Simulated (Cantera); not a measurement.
A Cantera script and what it prints.

```python
import numpy as np
import cantera as ct

gas_names = """
    N N2O
""".split()
cond_names = """
    Li2O(s) Li2O(L) Li(cr) Li(L)
""".split()


def load(file, names, dense=False):
    # The tables refer to 1 bar. Condensed volumes are neglected.
    table = {s.name: s for s in ct.Species.list_from_file(file)}
    out = []
    for n in names:
        d = dict(table[n].input_data)
        d["thermo"] = dict(d["thermo"], **{"reference-pressure": 1e5})
        if dense:
            d["equation-of-state"] = {"model": "constant-volume", "density": "1e6 g/cm^3"}
        out.append(ct.Species.from_dict(d))
    return out


species = {s.name: s for s in load("nasa_gas.yaml", gas_names) + load("nasa_condensed.yaml", cond_names)}
# Each term lists the table entries of one substance; the one whose range holds T is used.
reactions = {
    'Li2O + 2 N(g) = 2 Li + N2O(g)':
        [(-1, ['Li2O(s)', 'Li2O(L)']), (-2, ['N']), (2, ['Li(cr)', 'Li(L)']), (1, ['N2O'])],
}


def pick(names, T):
    return next(species[n] for n in names if species[n].thermo.min_temp <= T <= species[n].thermo.max_temp)


results = []
for label, terms in reactions.items():
    print(label)
    print("     T/K   dH/kJ  dS/(J/K)   dG/kJ   log10 K")
    for T in [300, 623, 698, 773, 848, 923, 998, 1073, 1148, 1223, 1298, 1373]:
        used = [(nu, pick(names, T)) for nu, names in terms]
        dH = sum(nu * s.thermo.h(T) for nu, s in used) / 1e6
        dS = sum(nu * s.thermo.s(T) for nu, s in used) / 1e3
        dG = dH - T * dS / 1e3
        logK = -dG * 1e6 / (ct.gas_constant * T * np.log(10))
        results.append((label, T, dH, dS, dG, logK, [s.name for _, s in used]))
        print(f"{T:8g} {dH:8.1f} {dS:8.1f} {dG:8.1f} {logK:8.2f}")
```

Output:

```
Li2O + 2 N(g) = 2 Li + N2O(g)
     T/K   dH/kJ  dS/(J/K)   dG/kJ   log10 K
     300   -265.1    -66.3   -245.2    42.69
     623   -261.3    -58.2   -225.0    18.87
     698   -262.0    -59.2   -220.6    16.51
     773   -262.7    -60.3   -216.2    14.61
     848   -263.6    -61.4   -211.6    13.03
     923   -264.6    -62.4   -207.0    11.71
     998   -265.7    -63.6   -202.2    10.58
    1073   -267.2    -64.6   -197.8     9.63
    1148   -268.4    -65.8   -192.9     8.78
    1223   -269.8    -66.9   -188.0     8.03
    1298   -271.2    -68.0   -182.9     7.36
    1373   -272.7    -69.1   -177.8     6.76
```

Cantera with NASA thermochemical tables; ideal gases at 1 bar, condensed phases pure. Condensed species are held in their standard states even where they would react or evaporate.
